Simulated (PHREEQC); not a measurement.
A solution holds 0.0024 mol/kgw HF and 0.25 mol/kgw FeCl3, at 25 °C. Closed to the air; pH follows from the charge balance.

Model: ion-association model, phreeqc.dat, run in PHREEQC.

Give the saturation index SI = log(IAP/K) of Hematite (Fe2O3), Goethite (FeOOH), Fe(OH)3(a) (Fe(OH)3), before anything precipitates. Which could form?

Hematite +10.08; Goethite +4.03; Fe(OH)3(a) -1.87. Supersaturated: Hematite, Goethite. (pH 1.87.)

The ionic strength is past about 0.7 mol/kgw, beyond the range of this activity model, so the values are rough. Fluoro complexes past AlF4- and FeF3 are missing from the database.
